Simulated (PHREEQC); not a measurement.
PHREEQC input (ion-association model, wateq4f.dat):

```
SOLUTION 1
  temp 90
  units mol/kgw
  pH 7 charge
  S(6) 0.1647
  Cu(2) 0.00495
  Cl 0.00093
  Na 0.00043
END
```

Output (species under 1e-12 mol/kgw left out):

```
Initial solution 1.

-----------------------------Solution composition------------------------------

	Elements           Molality       Moles

	Cl                9.300e-04   9.300e-04
	Cu(2)             4.950e-03   4.950e-03
	Na                4.300e-04   4.300e-04
	S(6)              1.647e-01   1.647e-01

----------------------------Description of solution----------------------------

                                       pH  =   0.898      Charge balance
                                       pe  =   4.000
                        Activity of water  =   0.994
                 Ionic strength (mol/kgw)  =   1.821e-01
                       Mass of water (kg)  =   1.000e+00
                 Total alkalinity (eq/kg)  =  -3.200e-01
                       Temperature (°C)  =  90.00
                  Electrical balance (eq)  =  -1.650e-11
 Percent error, 100*(Cat-|An|)/(Cat+|An|)  =  -0.00
                               Iterations  =  11
                                  Total H  = 1.113324e+02
                                  Total O  = 5.616502e+01

----------------------------Distribution of species----------------------------

                                               Log       Log       Log    mole V
   Species          Molality    Activity  Molality  Activity     Gamma  cm³/mol

   H+              1.623e-01   1.265e-01    -0.790    -0.898    -0.108      0.00
   OH-             4.273e-12   2.919e-12   -11.369   -11.535    -0.166     (0)
   H2O             5.551e+01   9.943e-01     1.744    -0.002     0.000     18.66
Cl            9.300e-04
   Cl-             8.892e-04   6.112e-04    -3.051    -3.214    -0.163     (0)
   CuCl+           4.078e-05   2.834e-05    -4.390    -4.548    -0.158     (0)
   CuCl2           1.589e-08   1.657e-08    -7.799    -7.781     0.018     (0)
Cu(2)         4.950e-03
   Cu+2            4.318e-03   1.263e-03    -2.365    -2.899    -0.534     (0)
   CuSO4           5.915e-04   6.168e-04    -3.228    -3.210     0.018     (0)
   CuCl+           4.078e-05   2.834e-05    -4.390    -4.548    -0.158     (0)
   CuCl2           1.589e-08   1.657e-08    -7.799    -7.781     0.018     (0)
   CuOH+           1.429e-10   9.931e-11    -9.845   -10.003    -0.158     (0)
   Cu2(OH)2+2      3.223e-12   8.632e-13   -11.492   -12.064    -0.572     (0)
Na            4.300e-04
   Na+             4.251e-04   3.049e-04    -3.372    -3.516    -0.144     (0)
   NaSO4-          4.895e-06   3.546e-06    -5.310    -5.450    -0.140     (0)
S(6)          1.647e-01
   HSO4-           1.577e-01   1.114e-01    -0.802    -0.953    -0.151     (0)
   SO4-2           6.377e-03   1.654e-03    -2.195    -2.781    -0.586     (0)
   CuSO4           5.915e-04   6.168e-04    -3.228    -3.210     0.018     (0)
   NaSO4-          4.895e-06   3.546e-06    -5.310    -5.450    -0.140     (0)

------------------------------Saturation indices-------------------------------

  Phase               SI** log IAP   log K(363 K,   1 atm)

  Antlerite       -16.18     -7.89    8.29  Cu3(OH)4SO4
  Atacamite       -11.21     -6.32    4.89  Cu2(OH)3Cl
  Brochantite     -24.34     -9.00   15.34  Cu4(OH)6SO4
  Chalcanthite     -3.24     -5.69   -2.45  CuSO4:5H2O
  Cu(OH)2          -7.75     -1.11    6.64  Cu(OH)2
  CuOCuSO4        -13.65     -6.78    6.86  CuO:CuSO4
  CuSO4            -6.31     -5.68    0.63  CuSO4
  H2(g)            -9.80    -13.18   -3.38  H2
  H2O(g)           -0.13     -0.00    0.13  H2O
  Halite           -8.43     -6.73    1.70  NaCl
  Langite         -20.60     -9.00   11.59  Cu4(OH)6SO4:H2O
  Melanothallite  -11.44     -9.33    2.11  CuCl2
  Mirabilite      -11.21     -9.84    1.38  Na2SO4:10H2O
  O2(g)           -45.70    -48.81   -3.11  O2
  Tenorite         -6.73     -1.10    5.62  CuO
  Thenardite       -9.56     -9.81   -0.25  Na2SO4

**For a gas, SI = log10(fugacity). Fugacity = pressure * phi / 1 atm.
  For ideal gases, phi = 1.
```

No solid was allowed to form. Species that the database lacks are ignored. At this temperature some constants are extrapolated from 25 °C, and those without enthalpy data are left unchanged. Rows of some solids may be left out of the saturation table. The pe isn't typed and stays at its default of 4, so the indices of metals, sulfur and redox gases mean little. Solids whose constants lack an enthalpy keep their 25 °C log K in the table.
